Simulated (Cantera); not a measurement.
An isothermal, constant-pressure homogeneous reactor starts with 0.257 % C2H4, 1.09 % O2, 98.7 % N2, at 975 K and 9.87 atm.

Computed with Cantera and GRI-Mech 3.0 (53 species, 325 reactions). GRI-Mech 3.0 was tuned for natural gas; its chemistry of ethylene as a main component is partial and can be far from experiment. Below about 1000 K GRI-Mech 3.0 lacks low-temperature oxidation paths.

### Question
Predict: x(C2H4) at 3.00 s; x(O2) at 3.00 s; x(C2H2) at 3.00 s; x(CH2CO) at 3.00 s.

### Answer
| Item | Result |
|---|---|
| x(C2H4) at 3.00 s | 1.48e-6 (gas-phase equilibrium <1e-12) |
| x(O2) at 3.00 s | 0.00425 (gas-phase equilibrium 0.00316) |
| x(C2H2) at 3.00 s | 2.53e-7 (gas-phase equilibrium <1e-12) |
| x(CH2CO) at 3.00 s | 1.44e-6 (gas-phase equilibrium <1e-12) |
